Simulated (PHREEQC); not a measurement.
Predominance of Pb at 25 °C: total Pb 0.0003 mol/kgw, in an inert sodium salt; pH is set by adding NaOH or an inert acid, and the ionic strength runs from 0.10 to 0.53 mol/kgw over the map. No CO2 enters from the air. The second axis is log10 of total F in mol/kgw; Pb is present as Pb, under 0.21 atm of O2. The run lets PbF2, Litharge precipitate or redissolve, and no other solid.  Each point names the form that holds most of the Pb.

The numbers come from PHREEQC with the ion-association model, wateq4f.dat.

```
log total F | pH from 1 to 9 in steps of 0.67
    -1 | A A A A C C C C C C C C B
 -1.42 | A A A A A A A A A A A B B
 -1.83 | A A A A A A A A A A A B B
 -2.25 | A A A A A A A A A A A B B
 -2.67 | A A A A A A A A A A A B B
 -3.08 | A A A A A A A A A A A B B
  -3.5 | A A A A A A A A A A A B B
 -3.92 | A A A A A A A A A A A B B
 -4.33 | A A A A A A A A A A A B B
 -4.75 | A A A A A A A A A A A B B
 -5.17 | A A A A A A A A A A A B B
 -5.58 | A A A A A A A A A A A B B
    -6 | A A A A A A A A A A A B B
```

Key: A = Pb+2, B = Pb3(OH)4+2, C = PbF2 (solid).

Phases and species missing from the database can't appear, and slow reactions may keep a real system off this map.
